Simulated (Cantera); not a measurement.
What does this Cantera script print?

```python
import numpy as np
import cantera as ct

gas_names = """
    C CCL CCL2 CCL3 CCL4 CH CHCL CHCL3 CH2 CH2CL2 CH3 CH3CL CH4 C2 C2CL2 C2CL4 C2CL6 C2H C2HCL
    C2H2,acetylene C2H2,vinylidene C2H3,vinyl C2H4 C2H5 C2H6 C3 C3H3,propargyl C3H4,allene C3H4,propyne
    C3H4,cyclo- C3H5,allyl C3H6,propylene C3H6,cyclo- C3H7,n-propyl C3H7,i-propyl C3H8 C4 C4H2
    C4H4,1,3-cyclo- C4H6,butadiene C4H6,2-butyne C4H6,cyclo- C4H8,1-butene C4H8,cis2-buten
    C4H8,tr2-butene C4H8,isobutene C4H8,cyclo- C4H9,n-butyl C4H9,i-butyl C4H9,s-butyl C4H9,t-butyl
    C4H10,isobutane C4H10,n-butane C5 C5H6,1,3cyclo- C5H8,cyclo- C5H10,1-pentene C5H10,cyclo-
    C5H11,pentyl C5H11,t-pentyl C5H12,n-pentane C5H12,i-pentane CH3C(CH3)2CH3 C6H2 C6H5,phenyl C6H6
    C6H10,cyclo- C6H12,1-hexene C6H12,cyclo- C6H13,n-hexyl C7H7,benzyl C7H8 C7H14,1-heptene
    C7H15,n-heptyl C7H16,n-heptane C8H8,styrene C8H10,ethylbenz C8H16,1-octene C8H17,n-octyl
    C8H18,isooctane C8H18,n-octane C9H19,n-nonyl C10H8,naphthale C10H21,n-decyl C12H9,o-bipheny
    C12H10,bipheny CL CL2 H HCL H2 Si SiC SiC2 SiC4H12 SiCL SiCL2 SiCL3 SiCL4 SiH SiHCL3 SiH2 SiH2CL2
    SiH3 SiH3CL SiH4 Si2 Si2C Si3
""".split()
cond_names = """
    C(gr) C6H6(L) C7H8(L) C8H18(L),n-octa Si(cr) Si(L) SiC(b)
""".split()


def load(file, names, dense=False):
    # The tables refer to 1 bar. Condensed volumes are neglected.
    table = {s.name: s for s in ct.Species.list_from_file(file)}
    out = []
    for n in names:
        d = dict(table[n].input_data)
        d["thermo"] = dict(d["thermo"], **{"reference-pressure": 1e5})
        if dense:
            d["equation-of-state"] = {"model": "constant-volume", "density": "1e6 g/cm^3"}
        out.append(ct.Species.from_dict(d))
    return out


gas = ct.Solution(thermo="ideal-gas", species=load("nasa_gas.yaml", gas_names))
cond = {s.name: ct.Solution(thermo="fixed-stoichiometry", species=[s], name=s.name)
        for s in load("nasa_condensed.yaml", cond_names, dense=True)}
atoms = {
    '(CH3)2SiCl2': {'C': 2, 'H': 6, 'Si': 1, 'CL': 2},
    'C3H8': {'C': 3, 'H': 8},
    'H2': {'H': 2},
}
top_T = {'C(gr)': 4500, 'SiC(b)': 3050}  # K; cautious upper limits of use, not melting points


def equilibrate(T, P, feed):
    n = {}
    for name, mol in feed.items():
        for a, k in atoms[name].items():
            n[a] = n.get(a, 0.0) + k * mol
    gas.TPX = T, P, n
    mass = sum(n.values()) * gas.mean_molecular_weight
    gas.equilibrate("TP")
    valid = [c for c in cond.values() if c.min_temp <= T <= top_T.get(c.name, c.max_temp)]
    mix = ct.Mixture([(gas, mass / gas.mean_molecular_weight)] + [(c, 0.0) for c in valid])
    mix.T, mix.P = T, P
    mix.equilibrate("TP", solver="vcs", rtol=1e-11, max_steps=5000)
    return mix


results = []
feed = {'(CH3)2SiCl2': 1, 'C3H8': 0.0045, 'H2': 11}  # mol
T = 2173.15  # K
P = 100000  # Pa
mix = equilibrate(T, P, feed)
results.append((T, P, feed, dict(zip(mix.species_names, mix.species_moles))))
x = sorted(zip(gas.X, gas.species_names), reverse=True)
print(f"T = {T:g} K  P = {P:g} Pa  gas = {mix.phase_moles(0):.4g} mol")
print("   x: " + "  ".join(f"{s} {v:.3e}" for v, s in x if v > 1e-06))
print("   condensed (mol): " + ("  ".join(f"{mix.phase(i).name} {mix.phase_moles(i):.4g}"
      for i in range(1, mix.n_phases) if mix.phase_moles(i) > 1e-12) or "none"))
```

It prints:

```
T = 2173.15 K  P = 100000 Pa  gas = 15.05 mol
   x: H2 8.641e-01  HCL 1.250e-01  H 4.490e-03  SiCL2 3.543e-03  C2H2,acetylene 1.909e-03  CL 4.741e-04  CH4 2.082e-04  SiCL3 6.264e-05  SiCL 5.188e-05  Si 2.798e-05  SiH2 2.241e-05  CH3 2.082e-05  SiH 1.214e-05  C2H4 4.563e-06  SiHCL3 3.690e-06  SiH2CL2 2.765e-06  SiC2 2.425e-06  C2HCL 1.719e-06  C4H2 1.714e-06  Si2C 1.496e-06
   condensed (mol): C(gr) 1.008  SiC(b) 0.9438
```

Equilibrium computed with Cantera from the NASA thermochemical tables; the gas is ideal and each condensed phase is pure. The feed counts by its element totals alone. The tables' values for SiCl3, SiCl are old estimates; treat these amounts as uncertain. Gases not in the tables: Si2H6 and higher silanes.
